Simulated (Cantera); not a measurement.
Mixture: C₂H₄ : O₂ : N₂ = 1 : 1.88 : 7.05 (molar parts), equivalence ratio 1.6, at 1.80 bar, adiabatic and at constant volume. Ignition delay is the time to a rise of 400 K.

Detailed kinetics in Cantera: GRI-Mech 3.0 (53 species, 325 reactions). GRI-Mech 3.0 was tuned for natural gas; its chemistry of ethylene as a main component is partial and can be far from experiment.

Q: At T0 = 1525 K, what is the delay, and which 7 reactions control it most (d ln τ / d ln k, from doubling and halving each rate constant)?

A: The delay is 14.2 µs.
| reaction | d ln τ / d ln k | faster rate |
|---|---|---|
| C2H3 + O2 <=> CH2CHO + O | -0.64 | shortens it |
| C2H4 + O <=> CH2CHO + H | -0.47 | shortens it |
| C2H4 + O <=> CH3 + HCO | 0.40 | lengthens it |
| C2H3 + O2 <=> CH2O + HCO | 0.39 | lengthens it |
| H + O2 <=> O + OH | -0.37 | shortens it |
| HCO + M <=> CO + H + M | -0.17 | shortens it |
| HCO + O2 <=> CO + HO2 | 0.15 | lengthens it |
